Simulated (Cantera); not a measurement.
An adiabatic, constant-volume homogeneous reactor starts with CH4 : C2H6 : O2 : N2 : H2O = 1 : 0.041 : 5.36 : 20.1 : 0.62 (molar parts), at 1750 K and 0.240 bar. Integrator tolerance rtol = 1e-08.

Model: GRI-Mech 3.0 (53 species, 325 reactions), integrated in Cantera.

| quantity | before | after |
|---|---|---|
| time of steepest temperature rise | 0.199 ms | 83.6 ms |
| temperature at 1.00 s | 2499 K | 2148 K |
| equilibrium temperature | 2499 K | 2144 K |
| x(CH4) at 1.00 s | <1e-12 (gas-phase equilibrium <1e-12) | <1e-12 (gas-phase equilibrium <1e-12) |
| x(C2H6) at 1.00 s | <1e-12 (gas-phase equilibrium <1e-12) | <1e-12 (gas-phase equilibrium <1e-12) |
| x(O2) at 1.00 s | 0.106 (gas-phase equilibrium 0.106) | 0.114 (gas-phase equilibrium 0.113) |
| x(CO) at 1.00 s | 0.00633 (gas-phase equilibrium 0.00633) | 0.000717 (gas-phase equilibrium 0.000699) |
| x(CH2CO) at 1.00 s | <1e-12 (gas-phase equilibrium <1e-12) | <1e-12 (gas-phase equilibrium <1e-12) |
| x(H2O) at 1.00 s | 0.0883 (gas-phase equilibrium 0.0883) | 0.0983 (gas-phase equilibrium 0.0984) |
| x(H2O2) at 1.00 s | 1.20e-7 (gas-phase equilibrium 1.20e-7) | 6.62e-8 (gas-phase equilibrium 6.51e-8) |

### Question
Name the change that produced these shifts.
A) pressure from 0.240 bar to 1.90 bar
B) constant pressure in place of constant volume
C) initial temperature 1750 to 1500 K
D) initial temperature 1750 to 1125 K

### Answer
D, initial temperature 1750 to 1125 K
